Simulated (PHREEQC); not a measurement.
PHREEQC input (ion-association model, phreeqc.dat):

```
SOLUTION_MASTER_SPECIES
  Tma  Tma+  0  Tma  74.145  # tetramethylammonium, taken as a free cation
SOLUTION_SPECIES
  Tma+ = Tma+
    -log_k 0
    -gamma 4.0 0
SOLUTION 1
  temp 35
  units mol/kgw
  pH 7 charge
  F 0.18015
  Tma 0.00015
END
```

Output (species under 1e-08 mol/kgw left out):

```
Initial solution 1.

-----------------------------Solution composition------------------------------

	Elements           Molality       Moles

	F                 1.802e-01   1.802e-01
	Tma               1.500e-04   1.500e-04

----------------------------Description of solution----------------------------

                                       pH  =   1.912      Charge balance
                                       pe  =   4.000
    Specific Conductance (µS/cm,  35°C)  = 5930
                        Density (g/cm³)  =   0.99546
                               Volume (L)  =   1.00820
                        Activity of water  =   0.997
                 Ionic strength (mol/kgw)  =   1.374e-02
                       Mass of water (kg)  =   1.000e+00
                 Total alkalinity (eq/kg)  =  -1.800e-01
                       Temperature (°C)  =  35.00
                  Electrical balance (eq)  =  -5.062e-14
 Percent error, 100*(Cat-|An|)/(Cat+|An|)  =  -0.00
                               Iterations  =   9
                                  Total H  = 1.111924e+02
                                  Total O  = 5.550622e+01

----------------------------Distribution of species----------------------------

                                               Log       Log       Log    mole V
   Species          Molality    Activity  Molality  Activity     Gamma  cm³/mol

   H+              1.359e-02   1.225e-02    -1.867    -1.912    -0.045      0.00
   H2O             5.551e+01   9.968e-01     1.744    -0.001     0.000     18.12
F             1.802e-01
   HF              1.610e-01   1.615e-01    -0.793    -0.792     0.001     12.90
   F-              8.278e-03   7.317e-03    -2.082    -2.136    -0.054     -1.21
   HF2-            5.460e-03   4.840e-03    -2.263    -2.315    -0.052     22.49
Tma           1.500e-04
   Tma+            1.500e-04   1.329e-04    -3.824    -3.877    -0.053     (0)

------------------------------Saturation indices-------------------------------

  Phase               SI** log IAP   log K(308 K,   1 atm)

  H2(g)           -11.90    -15.02   -3.12  H2
  H2O(g)           -1.26     -0.00    1.26  H2O
  O2(g)           -56.27    -59.23   -2.96  O2

**For a gas, SI = log10(fugacity). Fugacity = pressure * phi / 1 atm.
  For ideal gases, phi = 1.
```

Precipitation was switched off in this run. Species that the database lacks are ignored. (CH3)4N+ isn't in the database: it is added as a free cation with an ion size of 4 Å. Rows of some solids may be left out of the saturation table. The pe isn't typed and stays at its default of 4, so the indices of metals, sulfur and redox gases mean little. The printed conductance leaves out ions that have no diffusion coefficient in the database. Solids whose constants lack an enthalpy keep their 25 °C log K in the table.
